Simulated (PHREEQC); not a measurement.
PHREEQC input (ion-association model, phreeqc.dat):

```
SOLUTION 1
  temp 5
  units mol/kgw
  pH 7 charge
  F 0.052
  Na 0.026
END
```

Output (species under 1e-12 mol/kgw left out):

```
Initial solution 1.

-----------------------------Solution composition------------------------------

	Elements           Molality       Moles

	F                 5.200e-02   5.200e-02
	Na                2.600e-02   2.600e-02

----------------------------Description of solution----------------------------

                                       pH  =   2.992      Charge balance
                                       pe  =   4.000
    Specific Conductance (µS/cm,   5°C)  = 1617
                        Density (g/cm³)  =   1.00139
                               Volume (L)  =   1.00022
                        Activity of water  =   0.999
                 Ionic strength (mol/kgw)  =   2.688e-02
                       Mass of water (kg)  =   1.000e+00
                 Total alkalinity (eq/kg)  =  -2.600e-02
                       Temperature (°C)  =   5.00
                  Electrical balance (eq)  =   5.785e-15
 Percent error, 100*(Cat-|An|)/(Cat+|An|)  =   0.00
                               Iterations  =   7
                                  Total H  = 1.110384e+02
                                  Total O  = 5.550622e+01

----------------------------Distribution of species----------------------------

                                               Log       Log       Log    mole V
   Species          Molality    Activity  Molality  Activity     Gamma  cm³/mol

   H+              1.154e-03   1.018e-03    -2.938    -2.992    -0.055      0.00
   OH-             2.141e-12   1.829e-12   -11.669   -11.738    -0.068     -5.38
   H2O             5.551e+01   9.987e-01     1.744    -0.001     0.000     18.02
F             5.200e-02
   F-              2.508e-02   2.143e-02    -1.601    -1.669    -0.068     -1.83
   HF              2.304e-02   2.319e-02    -1.637    -1.635     0.003     11.23
   HF2-            1.801e-03   1.549e-03    -2.744    -2.810    -0.066     20.68
   NaF             2.719e-04   2.736e-04    -3.566    -3.563     0.003      6.22
Na            2.600e-02
   Na+             2.573e-02   2.219e-02    -1.590    -1.654    -0.064     -2.75
   NaF             2.719e-04   2.736e-04    -3.566    -3.563     0.003      6.22

------------------------------Saturation indices-------------------------------

  Phase               SI** log IAP   log K(278 K,   1 atm)

  H2(g)           -14.01    -17.04   -3.03  H2
  H2O(g)           -2.06     -0.00    2.06  H2O
  O2(g)           -62.50    -65.22   -2.71  O2

**For a gas, SI = log10(fugacity). Fugacity = pressure * phi / 1 atm.
  For ideal gases, phi = 1.
```

No solid was allowed to form. Constants without temperature data keep their 25 °C values here. Rows of some solids may be left out of the saturation table. The pe isn't typed and stays at its default of 4, so the indices of metals, sulfur and redox gases mean little. The printed conductance leaves out ions that have no diffusion coefficient in the database. Solids whose constants lack an enthalpy keep their 25 °C log K in the table.
